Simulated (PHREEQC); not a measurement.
PHREEQC input (ion-association model, phreeqc.dat):

```
SOLUTION 1
  temp 25
  pressure 10
  units mol/kgw
  pH 7 charge
  F 0.38
  Si 0.053
END
```

Output (species under 1e-10 mol/kgw left out):

```
Initial solution 1.

-----------------------------Solution composition------------------------------

	Elements           Molality       Moles

	F                 3.800e-01   3.800e-01
	Si                5.300e-02   5.300e-02

----------------------------Description of solution----------------------------

                                       pH  =   1.065      Charge balance
                                       pe  =   4.000
    Specific Conductance (µS/cm,  25°C)  = 30074
                        Density (g/cm³)  =   1.00321
                               Volume (L)  =   1.00565
                        Activity of water  =   0.996
                 Ionic strength (mol/kgw)  =   1.598e-01
                       Mass of water (kg)  =   1.000e+00
                 Total alkalinity (eq/kg)  =  -3.800e-01
                       Temperature (°C)  =  25.00
                           Pressure (atm)  = 10.00
                  Electrical balance (eq)  =  -4.158e-12
 Percent error, 100*(Cat-|An|)/(Cat+|An|)  =  -0.00
                               Iterations  =  36
                                  Total H  = 1.111804e+02
                                  Total O  = 5.550622e+01

----------------------------Distribution of species----------------------------

                                               Log       Log       Log    mole V
   Species          Molality    Activity  Molality  Activity     Gamma  cm³/mol

   H+              1.068e-01   8.616e-02    -0.971    -1.065    -0.093      0.00
   H2O             5.551e+01   9.962e-01     1.744    -0.002     0.000     18.06
F             3.800e-01
   HF              6.101e-02   6.329e-02    -1.215    -1.199     0.016     12.52
   SiF6-2          5.300e-02   1.707e-02    -1.276    -1.768    -0.492     43.93
   F-              6.789e-04   4.923e-04    -3.168    -3.308    -0.140     -0.94
   HF2-            1.574e-04   1.191e-04    -3.803    -3.924    -0.121     22.41
Si            5.300e-02
   SiF6-2          5.300e-02   1.707e-02    -1.276    -1.768    -0.492     43.93
   H4SiO4          1.401e-08   1.453e-08    -7.854    -7.838     0.016     52.09

------------------------------Saturation indices-------------------------------

  Phase               SI** log IAP   log K(298 K,  10 atm)

  Chalcedony       -4.28     -7.83   -3.55  SiO2
  H2(g)           -10.18    -13.28   -3.11  H2
  H2O(g)           -1.50     -0.00    1.50  H2O
  O2(g)           -62.93    -65.82   -2.90  O2
  Quartz           -3.86     -7.83   -3.98  SiO2
  SiO2(a)          -5.12     -7.83   -2.71  SiO2

**For a gas, SI = log10(fugacity). Fugacity = pressure * phi / 1 atm.
  For ideal gases, phi = 1.
```

Precipitation was switched off in this run. SiF6-2 is the database's only silicon fluoride. Rows of some solids may be left out of the saturation table. The pe isn't typed and stays at its default of 4, so the indices of metals, sulfur and redox gases mean little. The printed conductance leaves out ions that have no diffusion coefficient in the database.
